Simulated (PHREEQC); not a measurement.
Part of a PHREEQC output (ion-association model, wateq4f.dat) (species under 1e-09 mol/kgw left out):

```
Initial solution 1.

-----------------------------Solution composition------------------------------

	Elements           Molality       Moles

	Cl                9.320e-03   9.320e-03
	Na                8.500e-03   8.500e-03
	Ni                1.500e-01   1.500e-01
	S(6)              1.500e-01   1.500e-01

----------------------------Description of solution----------------------------

                                       pH  =   3.672      Charge balance
                                       pe  =   4.000
                        Activity of water  =   0.996
                 Ionic strength (mol/kgw)  =   3.110e-01
                       Mass of water (kg)  =   1.000e+00
                 Total alkalinity (eq/kg)  =  -8.200e-04
                       Temperature (°C)  =  25.00
                  Electrical balance (eq)  =  -6.014e-11
 Percent error, 100*(Cat-|An|)/(Cat+|An|)  =  -0.00
                               Iterations  =   9
                                  Total H  = 1.110133e+02
                                  Total O  = 5.610622e+01

----------------------------Distribution of species----------------------------

                                               Log       Log       Log    mole V
   Species          Molality    Activity  Molality  Activity     Gamma  cm³/mol

   H+              2.723e-04   2.126e-04    -3.565    -3.672    -0.107      0.00
   H2O             5.551e+01   9.959e-01     1.744    -0.002     0.000     18.07
Cl            9.320e-03
   Cl-             8.856e-03   6.006e-03    -2.053    -2.221    -0.169     (0)
   NiCl+           4.502e-04   3.299e-04    -3.347    -3.482    -0.135     (0)
   NiCl2           6.697e-06   7.195e-06    -5.174    -5.143     0.031     (0)
Na            8.500e-03
   Na+             7.775e-03   5.622e-03    -2.109    -2.250    -0.141     (0)
   NaSO4-          7.247e-04   5.214e-04    -3.140    -3.283    -0.143     (0)
Ni            1.500e-01
   Ni+2            7.583e-02   2.187e-02    -1.120    -1.660    -0.540     (0)
   NiSO4           7.345e-02   7.890e-02    -1.134    -1.103     0.031     (0)
   NiCl+           4.502e-04   3.299e-04    -3.347    -3.482    -0.135     (0)
   Ni(SO4)2-2      2.719e-04   7.841e-05    -3.566    -4.106    -0.540     (0)
   NiCl2           6.697e-06   7.195e-06    -5.174    -5.143     0.031     (0)
   NiOH+           1.929e-08   1.414e-08    -7.715    -7.850    -0.135     (0)
S(6)          1.500e-01
   SO4-2           7.474e-02   1.851e-02    -1.126    -1.733    -0.606     (0)
   NiSO4           7.345e-02   7.890e-02    -1.134    -1.103     0.031     (0)
   NaSO4-          7.247e-04   5.214e-04    -3.140    -3.283    -0.143     (0)
   HSO4-           5.478e-04   3.825e-04    -3.261    -3.417    -0.156     (0)
   Ni(SO4)2-2      2.719e-04   7.841e-05    -3.566    -4.106    -0.540     (0)

------------------------------Saturation indices-------------------------------

  Phase               SI** log IAP   log K(298 K,   1 atm)

  Bunsenite        -6.77      5.68   12.45  NiO
  H2(g)           -15.34    -18.49   -3.15  H2
  H2O(g)           -1.51     -0.00    1.51  H2O
  Halite           -6.05     -4.47    1.58  NaCl
  Mirabilite       -5.14     -6.25   -1.11  Na2SO4:10H2O
  Morenosite       -1.05     -3.41   -2.36  NiSO4:7H2O
  Ni(OH)2          -5.12      5.68   10.80  Ni(OH)2
  Ni4(OH)6SO4     -18.35     13.65   32.00  Ni4(OH)6SO4
  O2(g)           -52.50    -55.39   -2.89  O2
  Retgersite       -1.36     -3.40   -2.04  NiSO4:6H2O
  Thenardite       -6.05     -6.23   -0.18  Na2SO4

**For a gas, SI = log10(fugacity). Fugacity = pressure * phi / 1 atm.
  For ideal gases, phi = 1.
```

What share of the S does its main species hold, and what mean charge does dissolved S carry?

SO4-2 holds 50 % of the S; over all its species the charge per S is -1.01.

No solid was allowed to form. Rows of some solids may be left out of the saturation table. The pe isn't typed and stays at its default of 4, so the indices of metals, sulfur and redox gases mean little.
